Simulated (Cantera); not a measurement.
A freely propagating, adiabatic, planar premixed flame of CH4 : O2 : N2 = 1 : 1.54 : 5.78 (molar parts), equivalence ratio 1.3, unburnt at 300 K and 1.00 atm; mixture-averaged transport, grid criteria slope 0.08 and curve 0.16, no radiation.

Model: GRI-Mech 3.0 (53 species, 325 reactions), integrated in Cantera. Burning velocities carry a grid error of a few per cent, more on coarse grids.

Question: Predict: laminar burning velocity; thermal thickness; peak x(CO); peak x(CH2O); peak x(HCN); peak x(H2O2).

Answer: 
```
Quantity                      Value
------------------------  ---------
laminar burning velocity  24.2 cm/s
thermal thickness          0.615 mm
peak x(CO)                   0.0690
peak x(CH2O)               0.000987
peak x(HCN)                 3.03e-5
peak x(H2O2)                1.88e-5
```
